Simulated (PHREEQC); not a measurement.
Synthetic water in mg/kgw, 25 °C, pH 7.37, pe 12.9: Na 22.1; K 17; Ca 5.38; Mg 0.663; Cl 17.4; S(6) as SO4 31.5; Alkalinity as HCO3 34.1; Ba 2.75.

Valence states are taken as typed.

Computed with PHREEQC (ion-association model, wateq4f.dat).

```yaml
ionic_strength: 0.00220 mol/kgw
charge_balance_error: 1.6 %
```

| species | molality | activity | log γ |
|---|---|---|---|
| Na+ | 0.000960 | 0.000912 | -0.022 |
| HCO3- | 0.000556 | 0.000528 | -0.022 |
| Cl- | 0.000491 | 0.000466 | -0.023 |
| K+ | 0.000434 | 0.000412 | -0.023 |
| SO4-2 | 0.000317 | 0.000258 | -0.089 |
| Ca+2 | 0.000128 | 0.000104 | -0.089 |
| CO2 | 5.06e-5 | 5.07e-5 | 0.000 |
| Mg+2 | 2.58e-5 | 2.11e-5 | -0.088 |
| Ba+2 | 1.80e-5 | 1.47e-5 | -0.089 |
| O2 | 9.99e-6 | 1.00e-5 | 0.000 |
| CaSO4 | 5.38e-6 | 5.39e-6 | 0.000 |

No solid was allowed to form. The solution is supersaturated, for example in Barite, so a real one may precipitate; this is no full list.
